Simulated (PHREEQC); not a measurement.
# Metal-bearing waste water

Dissolve 0.013 mol Pb(NO3)2, 3.6e-05 mol NiCl2 and 0.0016 mol NaF per kg of water at 5 °C. Closed to the air; pH follows from the charge balance.

The numbers come from PHREEQC with the ion-association model, wateq4f.dat.

Q: Give the saturation index SI = log(IAP/K) of Pb(OH)2 (Pb(OH)2), Cotunnite (PbCl2), before anything precipitates. Which could form?

A: Pb(OH)2 -1.04; Cotunnite -5.74. All of them are undersaturated. (pH 5.05.)

Away from 25 °C the constants follow the database's enthalpies or fits; those with neither stay at their 25 °C values.

A positive SI says that a solid can form, not how fast.
